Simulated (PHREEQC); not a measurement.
Solution (25 °C): 0.0012 mol/kgw K2SO4, 0.0004 mol/kgw BaBr2, 0.00021 mol/kgw MgBr2 and 4.8e-05 mol/kgw H2SO4. Closed to the air; pH follows from the charge balance.

Model: Pitzer model, pitzer.dat, run in PHREEQC.

Problem. The ionic strength comes out as 0.00556 mol/kgw. What activity coefficients do Ba+2, HSO4-, Mg+2, H+, SO4-2 get?

Solution. Ba+2 0.71, HSO4- 0.92, Mg+2 0.69, H+ 0.92, SO4-2 0.72. Single-ion values are on the MacInnes scale.

No solid was allowed to form. Saturation is exceeded, for instance for Barite; the values hold only as long as no solid forms. Species that the database lacks are ignored.
